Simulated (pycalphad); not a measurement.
All values are pycalphad results on the COST 507 light-alloy database (1999) (1 atm), not direct measurements. The data set is of 1999 and partly superseded.

# Al-1.265Si-1.082C (wt.%): equilibrium cooling sequence

```json
[
 {"T (K)": "975.4", "phases above": "AL4C3 + LIQUID", "phases below": "AL4C3 + AL8SIC7 + LIQUID"},
 {"T (K)": "927.8", "phases above": "AL4C3 + AL8SIC7 + LIQUID", "phases below": "AL8SIC7 + FCC_A1 + LIQUID"},
 {"T (K)": "881.1", "phases above": "AL8SIC7 + FCC_A1 + LIQUID", "phases below": "AL8SIC7 + FCC_A1"},
 {"T (K)": "863.7", "phases above": "AL8SIC7 + FCC_A1", "phases below": "AL4SIC4 + AL8SIC7 + FCC_A1"},
 {"T (K)": "795.9", "phases above": "AL4SIC4 + AL8SIC7 + FCC_A1", "phases below": "AL4SIC4 + FCC_A1"},
 {"T (K)": "754.4", "phases above": "AL4SIC4 + FCC_A1", "phases below": "AL4SIC4 + DIAMOND_A4 + FCC_A1"},
 {"T (K)": "698 ± 1", "phases above": "AL4SIC4 + DIAMOND_A4 + FCC_A1", "phases below": "AL8SIC7 + DIAMOND_A4 + FCC_A1"}
]
```

Changes were sought between steps of 25 K, so a narrower field can be missed. At the top of the range, 1850 K, the alloy is not yet fully liquid: it holds LIQUID + AL4C3.

Database names, with the compositions (at.%) that they take in these runs: AL4C3: Al 57 C 43; AL8SIC7: Al 50 C 44 Si 6; AL4SIC4: Al 44 C 44 Si 11. FCC_A1 is fcc; DIAMOND_A4 is diamond (Si).
